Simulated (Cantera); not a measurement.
A perfectly stirred reactor is fed with C₂H₆ : O₂ : N₂ = 1 : 3.57 : 13.4 (molar parts), equivalence ratio 0.98, at 1.00 bar; it is adiabatic with a 775 K inlet, and is followed from long to short residence time, starting on the burning branch (τ in s: 0.021, 0.013, 0.0078, 0.0047, 0.0028, 0.0017, 0.001, 0.00062, 0.00037, 0.00022, 0.00014, 8.1e-05, 4.9e-05).

Model: GRI-Mech 3.0 (53 species, 325 reactions), integrated in Cantera.

Q: What does this change do: inlet temperature 775 to 500 K?

A: 
```tsv
quantity	before	after
blow-out, bracketed by the residence times tried	burning at 49.0 µs, the shortest tried	burning at 81.0 µs, out at 49.0 µs
x(C₂H₆) at τ = 21.0 ms	3.66e-7	6.57e-7
x(O₂) at τ = 21.0 ms	0.0153	0.0132
x(CO₂) at τ = 21.0 ms	0.0820	0.0885
x(N₂O) at τ = 21.0 ms	2.62e-7	1.87e-7
x(CH₃) at τ = 21.0 ms	2.24e-6	3.03e-6
x(C₂H₆) at τ = 1.00 ms	7.18e-6	1.13e-5
x(O₂) at τ = 1.00 ms	0.0232	0.0217
x(CO₂) at τ = 1.00 ms	0.0699	0.0745
x(N₂O) at τ = 1.00 ms	1.50e-7	1.30e-7
x(CH₃) at τ = 1.00 ms	2.11e-5	2.49e-5
```
